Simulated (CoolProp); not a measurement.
A single-stage vapour-compression cycle with the fluid: evaporating at 317.15 K (dew point), condensing at 349.15 K (bubble point), superheat 5 K, subcooling 0 K, compressor efficiency 0.75, no pressure losses. The same conditions are run with several fluids, on thermodynamics alone (safety and materials aside).

The numbers come from the reference Helmholtz-energy equation of state of each fluid (tetrahydrofuran: Fiedler 2023; n-pentane: Thol 2019; R227EA: Lemmon 2016; propyne: Polt 1992; R1234yf: Lemmon 2022; R22: Kamei 1995) in CoolProp. The equations of Platzer and Polt are older, rougher fits.

Task: Rank tetrahydrofuran, n-pentane, R227EA, propyne, R1234yf, R22 by cooling COP, highest first.

Result: tetrahydrofuran (6.84), n-pentane (6.42), propyne (6.17), R22 (5.29), R227EA (5.01), R1234yf (4.95)

```
fluid            pressure ratio  discharge temperature (K)  refrigerating effect (kJ/kg)  volumetric capacity (kJ/m³)
---------------  --------------  -------------------------  ----------------------------  ---------------------------
tetrahydrofuran            2.96                      368.0                           379                          486
n-pentane                  2.52                      350.1                           280                         1050
R227EA                     2.17                      350.6                          62.0                         3790
propyne                    2.11                      368.5                           358                         6120
R1234yf                    2.06                      356.3                          82.2                         5090
R22                        2.00                      371.0                           119                         8390
```
